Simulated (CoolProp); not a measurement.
A single-stage vapour-compression cycle with the fluid: evaporating at 250.15 K (dew point), condensing at 317.15 K (bubble point), superheat 0 K, subcooling 5 K, compressor efficiency 0.7, no pressure losses. The same conditions are run with several fluids, on thermodynamics alone (safety and materials aside).

The numbers come from the reference Helmholtz-energy equation of state of each fluid (1-butene: Lemmon 2005; R125: Lemmon 2005; dimethyl ether: Wu 2011; R227EA: Lemmon 2016; R1233zd(E): Akasaka 2022; isobutene: Lemmon 2005) in CoolProp.

```tsv
fluid	cooling COP	pressure ratio	discharge temperature (K)	refrigerating effect (kJ/kg)	volumetric capacity (kJ/m³)
1-butene	2.05	10.1	344.6	269	374
R125	1.53	7.34	(withheld)	68.6	1310
dimethyl ether	2.06	9.01	365.1	316	798
R227EA	1.63	10.4	317.1	64.0	410
R1233zd(E)	2.07	15.5	(withheld)	142	142
isobutene	2.03	10.1	(withheld)	264	378
```

### Question
Some entries are withheld; supply them.

### Answer

- R125, discharge temperature (K): 331.9
- R1233zd(E), discharge temperature (K): 343.5
- isobutene, discharge temperature (K): 340.9

The compression ends wet for: R227EA.
